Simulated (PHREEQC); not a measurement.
Model water analysis in mmol/kgw, 35 °C, pH 6.28, pe -1.8: Na 14.2; K 0.0384; Ca 8.11; Mg 0.267; Cl 37.4; S(6) 2.13; Alkalinity (meq/kgw) 8.09; Fe(2) 0.163; Ba 0.02.

Na is adjusted to close the charge balance.
Valence states are taken as typed.

The numbers come from PHREEQC with the ion-association model, phreeqc.dat.

Precipitation was switched off in this run.

Task: What specific conductance, density does the model give?

Result: specific conductance 6200 µS/cm; density 0.996 g/cm³.

Task: In which forms is Ba present?

Result: Ba+2 84 %, BaSO4 12 %, BaHCO3+ 3.6 % of the Ba.

The solution is supersaturated, for example in Barite, Siderite, so a real one may precipitate; this is no full list.
